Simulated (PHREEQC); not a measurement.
Solution A (0.001 mol Pb(BF4)2 and 3.3e-05 mol Zn(NO3)2 per kg of water) is mixed with solution B (0.18 mol KH2PO4, 0.049 mol NaF and 0.019 mol KCl per kg of water) at 25 °C; shares are by mass of water, 1 kg in all. O2 is buffered at 0.21 atm. The system is closed to CO2. Nothing may precipitate in this run.

Equilibrium calculation in PHREEQC: ion-association model, wateq4f.dat.

### Question
Predict pH, Zn+2 (mol/kgw), Pb+2 (mol/kgw) at share of solution B = 0.1, 0.7, 0.8, 0.9, 1.

### Answer
```json
[
 {"share of solution B": "0.1", "pH": "3.69", "Zn+2 (mol/kgw)": "2.83e-5", "Pb+2 (mol/kgw)": "0.000816"},
 {"share of solution B": "0.7", "pH": "4.56", "Zn+2 (mol/kgw)": "8.49e-6", "Pb+2 (mol/kgw)": "0.000210"},
 {"share of solution B": "0.8", "pH": "4.61", "Zn+2 (mol/kgw)": "5.59e-6", "Pb+2 (mol/kgw)": "0.000135"},
 {"share of solution B": "0.9", "pH": "4.65", "Zn+2 (mol/kgw)": "2.77e-6", "Pb+2 (mol/kgw)": "6.51e-5"},
 {"share of solution B": "1", "pH": "4.68", "Zn+2 (mol/kgw)": "0", "Pb+2 (mol/kgw)": "0"}
]
```

Along this series the solution becomes supersaturated in solids that the run did not let form, among them PbF2, Matlockite, Clpyromorphite, Hxypyromorphite. Complexes and solids missing from the database can't appear. H3PO4, which wateq4f.dat lacks, is added to it with the constant of phreeqc.dat. Real BF4- forms and hydrolyses slowly; the run takes it at equilibrium. The database has no phosphate complexes of Pb, Zn.
